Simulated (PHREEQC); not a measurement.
Part of a PHREEQC output (ion-association model, phreeqc.dat) (species under 1e-09 mol/kgw left out):

```
Initial solution 1.

-----------------------------Solution composition------------------------------

	Elements           Molality       Moles

	Cl                9.200e-02   9.200e-02
	S(6)              1.800e-03   1.800e-03
	Zn                1.800e-03   1.800e-03

----------------------------Description of solution----------------------------

                                       pH  =   1.125      Charge balance
                                       pe  =   4.000
    Specific Conductance (µS/cm,  25°C)  = 32562
                        Density (g/cm³)  =   0.99898
                               Volume (L)  =   1.00467
                        Activity of water  =   0.997
                 Ionic strength (mol/kgw)  =   9.601e-02
                       Mass of water (kg)  =   1.000e+00
                 Total alkalinity (eq/kg)  =  -9.200e-02
                       Temperature (°C)  =  25.00
                  Electrical balance (eq)  =   2.972e-17
 Percent error, 100*(Cat-|An|)/(Cat+|An|)  =   0.00
                               Iterations  =   9
                                  Total H  = 1.111044e+02
                                  Total O  = 5.551342e+01

----------------------------Distribution of species----------------------------

                                               Log       Log       Log    mole V
   Species          Molality    Activity  Molality  Activity     Gamma  cm³/mol

   H+              9.062e-02   7.494e-02    -1.043    -1.125    -0.082      0.00
   H2O             5.551e+01   9.968e-01     1.744    -0.001     0.000     18.07
Cl            9.200e-02
   Cl-             9.183e-02   7.067e-02    -1.037    -1.151    -0.114     18.33
   ZnCl+           1.519e-04   1.173e-04    -3.819    -3.931    -0.112    -14.06
   ZnCl2           8.487e-06   8.677e-06    -5.071    -5.062     0.010    102.03
   ZnCl3-          8.910e-07   6.880e-07    -6.050    -6.162    -0.112     16.50
   ZnCl4-2         6.393e-08   2.437e-08    -7.194    -7.613    -0.419    146.52
S(6)          1.800e-03
   HSO4-           1.385e-03   1.085e-03    -2.859    -2.965    -0.106     40.53
   SO4-2           3.942e-04   1.489e-04    -3.404    -3.827    -0.423     15.56
   ZnSO4           2.105e-05   2.152e-05    -4.677    -4.667     0.010     21.71
   Zn(SO4)2-2      6.911e-08   2.604e-08    -7.160    -7.584    -0.424    -11.38
Zn            1.800e-03
   Zn+2            1.618e-03   6.165e-04    -2.791    -3.210    -0.419    -24.69
   ZnCl+           1.519e-04   1.173e-04    -3.819    -3.931    -0.112    -14.06
   ZnSO4           2.105e-05   2.152e-05    -4.677    -4.667     0.010     21.71
   ZnCl2           8.487e-06   8.677e-06    -5.071    -5.062     0.010    102.03
   ZnCl3-          8.910e-07   6.880e-07    -6.050    -6.162    -0.112     16.50
   Zn(SO4)2-2      6.911e-08   2.604e-08    -7.160    -7.584    -0.424    -11.38
   ZnCl4-2         6.393e-08   2.437e-08    -7.194    -7.613    -0.419    146.52

------------------------------Saturation indices-------------------------------

  Phase               SI** log IAP   log K(298 K,   1 atm)

  H2(g)           -10.30    -13.40   -3.10  H2
  H2O(g)           -1.50     -0.00    1.50  H2O
  O2(g)           -62.69    -65.58   -2.89  O2
  Zn(OH)2(e)      -12.46     -0.96   11.50  Zn(OH)2

**For a gas, SI = log10(fugacity). Fugacity = pressure * phi / 1 atm.
  For ideal gases, phi = 1.
```

What share of the S does its main species hold, and what mean charge does dissolved S carry?

HSO4- holds 77 % of the S; over all its species the charge per S is -1.21.

This is a speciation only: nothing precipitates in the calculation. Rows of some solids may be left out of the saturation table. The pe isn't typed and stays at its default of 4, so the indices of metals, sulfur and redox gases mean little.
